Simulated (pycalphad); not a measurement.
Invariant reactions of Cr-Cu

Computed with pycalphad from the COST 507 light-alloy database (1999), at 1 atm. These are 1990s assessments: newer ones move some temperatures and phases. Kinetics are ignored, which matters at the lower temperatures.

```json
[
 {"type": "eutectic", "reaction on cooling": "LIQUID → BCC_A2 + FCC_A1", "T (K)": "1347.9", "Cu in phase 1 (at.%)": "<0.01", "Cu in phase 2 (at.%)": "98.2", "Cu in phase 3 (at.%)": "99.18"}
]
```

Phases 1 to 3 are ordered by rising Cu content. The map covers 500 K to 2400 K; reactions that its mapper missed or could not classify are not listed.

FCC_A1 is fcc; BCC_A2 is bcc.
